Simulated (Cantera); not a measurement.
A Cantera script and its output.

```python
import numpy as np
import cantera as ct

gas = ct.Solution("gri30.yaml")
gas.TPX = 700, 41000, {'C2H4': 1, 'O2': 4, 'N2': 15}
flame = ct.FreeFlame(gas, width=0.075)
flame.set_refine_criteria(ratio=3, slope=0.08, curve=0.16)
flame.transport_model = "mixture-averaged"
flame.solve(loglevel=0, auto=True)
z, T = flame.grid, flame.T
thick = (T[-1] - T[0]) / np.gradient(T, z).max()
show = ['C2H4', 'O2', 'O', 'NO2', 'CO2', 'CH4']
print(f"laminar burning velocity  {flame.velocity[0] * 100:.3f} cm/s")
print(f"burnt temperature         {T[-1]:.1f} K")
print(f"thermal thickness         {thick * 1e3:.4f} mm")
print(f"grid points               {len(z)}")
z0 = z[flame.heat_release_rate.argmax()]
print(f"{'z/mm':>9s}{'T/K':>9s}{'u/(m/s)':>9s}" + "".join(f"{s:>11s}" for s in show))
rows = []
for k in (-3, -2, -1.5, -1, -0.5, -0.25, 0, 0.25, 0.5, 1, 2, 4, 8):
    zz = z0 + k * thick
    rows.append([k * thick, np.interp(zz, z, T), np.interp(zz, z, flame.velocity),
                 *(np.interp(zz, z, flame.X[gas.species_index(s)]) for s in show)])
    print(f"{rows[-1][0] * 1e3:9.3f}{rows[-1][1]:9.1f}{rows[-1][2]:9.3f}" + "".join(f"{x:11.3e}" for x in rows[-1][3:]))
```

Result:

```
laminar burning velocity  317.850 cm/s
burnt temperature         2321.9 K
thermal thickness         0.6186 mm
grid points               179
     z/mm      T/K  u/(m/s)       C2H4         O2          O        NO2        CO2        CH4
   -1.856    700.0    3.179  4.999e-02  2.000e-01  2.549e-12  9.409e-14  1.808e-09  8.387e-09
   -1.237    700.1    3.180  4.998e-02  1.999e-01  2.419e-10  2.142e-12  4.879e-08  1.386e-07
   -0.928    700.5    3.184  4.994e-02  1.998e-01  4.744e-09  1.925e-11  4.995e-07  9.403e-07
   -0.619    706.7    3.218  4.971e-02  1.989e-01  1.769e-07  3.331e-10  1.180e-05  1.163e-05
   -0.309    850.0    3.908  4.435e-02  1.864e-01  1.551e-05  4.384e-09  7.915e-04  2.556e-04
   -0.155   1173.8    5.475  2.907e-02  1.568e-01  2.066e-04  4.253e-09  4.391e-03  6.140e-04
    0.000   1551.8    7.356  8.807e-03  1.170e-01  1.520e-03  2.423e-09  1.240e-02  4.675e-04
    0.155   1751.1    8.363  8.279e-04  8.982e-02  5.479e-03  7.689e-10  2.258e-02  1.161e-04
    0.309   1801.2    8.606  2.928e-05  7.751e-02  9.673e-03  4.842e-10  3.213e-02  1.304e-05
    0.619   1836.1    8.740  2.453e-08  6.859e-02  1.277e-02  6.352e-10  4.664e-02  8.886e-08
    1.237   1884.8    8.920  6.806e-13  6.284e-02  1.363e-02  9.374e-10  6.048e-02  2.352e-11
    2.474   1948.7    9.174  1.006e-17  5.999e-02  1.256e-02  1.663e-09  6.738e-02  1.661e-15
    4.949   2030.6    9.504  1.845e-26  5.839e-02  1.014e-02  3.372e-09  7.126e-02  4.468e-18
```

Detailed kinetics in Cantera: GRI-Mech 3.0 (53 species, 325 reactions). GRI-Mech 3.0 was tuned for natural gas; its chemistry of ethylene as a main component is partial and can be far from experiment. Burning velocities carry a grid error of a few per cent, more on coarse grids.
